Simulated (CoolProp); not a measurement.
A simple Rankine cycle with R1234ze(Z): condensing at 295.15 K, boiler at 1.47 MPa, turbine inlet 379.1 K, turbine efficiency 0.6, pump efficiency 0.6, no recuperator. Each further row changes one setting.

Computed with CoolProp (reference Helmholtz-energy equation of state, Akasaka 2019).

```csv
case,thermal efficiency (%),net work (kJ/kg),heat in (kJ/kg),turbine exit temperature (K),volume ratio over the turbine
as stated,?,?,257,320.5,?
turbine inlet 399.1 K,?,29.0,282,345.1,?
condensing temperature 287.15 K,11.0,29.4,267,?,13.9
boiler pressure 1.03 MPa,9.0,?,?,335.5,6.73
turbine efficiency 0.5,8.3,21.3,257,325.6,10.7
```

Some entries are withheld; supply them.


- as stated, thermal efficiency (%): 10.1
- as stated, net work (kJ/kg): 25.9
- as stated, volume ratio over the turbine: 10.5
- turbine inlet 399.1 K, thermal efficiency (%): 10.3
- turbine inlet 399.1 K, volume ratio over the turbine: 9.91
- condensing temperature 287.15 K, turbine exit temperature (K): 315.3
- boiler pressure 1.03 MPa, net work (kJ/kg): 24.1
- boiler pressure 1.03 MPa, heat in (kJ/kg): 269
